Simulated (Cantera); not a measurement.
## Dilute partial oxidation

An isothermal, constant-pressure homogeneous reactor starts with C₂H₆ : O₂ : N₂ = 0.028 : 0.0099 : 1 (molar parts), equivalence ratio 9.9, at 975 K and 110000 Pa.

Detailed kinetics in Cantera: GRI-Mech 3.0 (53 species, 325 reactions). GRI-Mech 3.0 stops at C3 and has no aromatics, soot or wall deposition, so with more carbon than oxygen in the feed, carbon stays in small species such as C2H2 where larger ones or solid carbon would form. Below about 1000 K GRI-Mech 3.0 lacks low-temperature oxidation paths.

```tsv
t (s)	x C₂H₆	x O₂	x CH₃	x H₂	x HO₂	x H₂O	x CH₂O
2.00e-6	0.0270	0.00954	3.49e-11	<1e-12	<1e-12	<1e-12	<1e-12
2.00e-5	0.0270	0.00954	3.44e-10	<1e-12	<1e-12	<1e-12	<1e-12
0.000200	0.0270	0.00954	2.98e-9	9.59e-11	2.84e-10	5.20e-12	2.86e-12
0.00200	0.0270	0.00954	1.02e-8	8.27e-9	2.38e-8	4.31e-10	2.25e-10
0.0200	0.0270	0.00954	9.70e-9	1.44e-7	3.25e-7	2.80e-8	1.83e-8
0.200	0.0270	0.00953	6.52e-9	5.63e-6	1.99e-6	9.81e-6	8.74e-7
2.00	0.0175	0.00554	1.16e-7	0.00279	2.83e-5	0.00683	0.000129
20.0	0.00246	2.15e-11	1.47e-8	0.0142	<1e-12	0.0135	3.48e-7
200	0.00137	<1e-12	1.18e-8	0.0151	<1e-12	0.0135	8.81e-11
```
x: mole fraction; the columns are a selection and need not sum to one.

Equilibrium at this temperature and pressure: C₂H₆ 1.17e-5, O₂ <1e-12, CH₃ 5.37e-9, H₂ 0.0127, HO₂ <1e-12, H₂O 1.04e-7, CH₂O 1.44e-10 (gas phase only).
